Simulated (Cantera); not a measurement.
Charge: 1 mol SiC, 0.023 mol CO₂, 710 mol N₂, equilibrated at 1725 K and 1.00 bar.

These are equilibrium values from Cantera (NASA tables, ideal gas, pure condensed phases), not measurements of a reactor. Candidate condensed phases: C, Si, SiC, SiO₂, Si₂N₂O, Si₃N₄; 34 gas species. Mutual solubility and eutectic melting of coexisting phases are not modelled. Equilibrium is a limit: real reactors are often held back by kinetics, nucleation or transport.

Base state: N₂ 1.000, CO 6.45e-5 (mole fractions); condensed: SiC(s) + Si₃N₄(s).

Problem. What changes in the equilibrium state with this change: CO₂ from 0.023 to 1.2 mol?

Solution. 
| species | before | after |
|---|---|---|
| N₂ | 1.000 | 0.997 |
| CO | 6.45e-5 | 0.00281 |
| SiO | 3.33e-7 | 1.34e-5 |
| SiC(s), mol | 0.977 | 0.203 |
| Si₃N₄(s), mol | 0.00754 | 0 |
| Si₂N₂O(s), mol | 0 | 0.394 |
